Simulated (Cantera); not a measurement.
Standard-state values (1 bar) from the NASA 1993 polynomials, evaluated with Cantera. Values are per mole of reaction as written; species without (g) are pure solids or liquids, kept so even where they would boil at 1 bar.

2 C2H4(g) + 2 MgO ⇌ CO2(g) + 2 Mg + C3H8(g), with ΔH° = 599.3 kJ and ΔS° = 56.7 J/K at 300 K.

### Question
How far is the shortcut ΔG° ≈ ΔH°(300 K) − T·ΔS°(300 K) from the full temperature-dependent value at 350, 450, 550, 650, 750, 850, 950 K?

### Answer
| T (K) | shortcut (kJ) | full (kJ) | difference (kJ) | difference in log10 K | condensed phases |
|---|---|---|---|---|---|
| 350 | 579.5 | 579.5 | 0.0 | 0.00 | MgO(s), Mg(s) |
| 450 | 573.8 | 573.9 | 0.0 | 0.01 | MgO(s), Mg(s) |
| 550 | 568.2 | 568.3 | -0.2 | 0.02 | MgO(s), Mg(s) |
| 650 | 562.5 | 562.9 | -0.4 | 0.03 | MgO(s), Mg(s) |
| 750 | 556.8 | 557.5 | -0.6 | 0.04 | MgO(s), Mg(s) |
| 850 | 551.2 | 552.1 | -0.9 | 0.06 | MgO(s), Mg(s) |
| 950 | 545.5 | 546.2 | -0.7 | 0.04 | MgO(s), Mg(l) |
The shortcut ignores heat capacities and the phase changes listed.
